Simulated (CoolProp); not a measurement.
A single-stage vapour-compression cycle with the fluid: evaporating at 229.15 K (dew point), condensing at 276.15 K (bubble point), superheat 0 K, subcooling 0 K, compressor efficiency 0.85, no pressure losses. The same conditions are run with several fluids, on thermodynamics alone (safety and materials aside).

Values from CoolProp's reference Helmholtz-energy equation of state of each fluid (R1234ze(E): Thol 2016; R143a: Lemmon and Jacobsen 2000; 1-butene: Lemmon 2005; R22: Kamei 1995; isobutane: Bücker 2006; R134a: Tillner-Roth 1994).

| fluid | cooling COP | pressure ratio | discharge temperature (K) | refrigerating effect (kJ/kg) | volumetric capacity (kJ/m³) |
|---|---|---|---|---|---|
| R1234ze(E) | 3.39 | 8.18 | [?] | [?] | 268 |
| R143a | 3.30 | 5.77 | [?] | [?] | 868 |
| 1-butene | [?] | 8.18 | 299.0 | 326 | 171 |
| R22 | 3.44 | 6.30 | [?] | 183 | 746 |
| isobutane | 3.46 | 7.48 | 289.0 | 289 | [?] |
| R134a | 3.42 | 7.89 | 298.4 | 167 | 379 |

Fill in the missing entries.


- R1234ze(E), discharge temperature (K): 288.3
- R1234ze(E), refrigerating effect (kJ/kg): 149
- R143a, discharge temperature (K): 295.2
- R143a, refrigerating effect (kJ/kg): 158
- 1-butene, cooling COP: 3.53
- R22, discharge temperature (K): 321.3
- isobutane, volumetric capacity (kJ/m³): 209
